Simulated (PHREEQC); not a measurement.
1.8 mol of Quartz (SiO2) reacts with 1 kg of water at 25 °C by the database's rate law, with 1 m² per mol, salt factor 1. O2 is buffered at 0.21 atm. CO2 from the air is kept out. Nothing may precipitate in this run.

Equilibrium calculation in PHREEQC: ion-association model, phreeqc.dat.

Predict SI of Quartz at time (s) = 2000000, 5020000, 5.02e7, 1.26e8.


| time (s) | SI of Quartz |
|---|---|
| 2000000 | -3.16 |
| 5020000 | -2.76 |
| 5.02e7 | -1.76 |
| 1.26e8 | -1.37 |

Species that the database lacks are ignored.
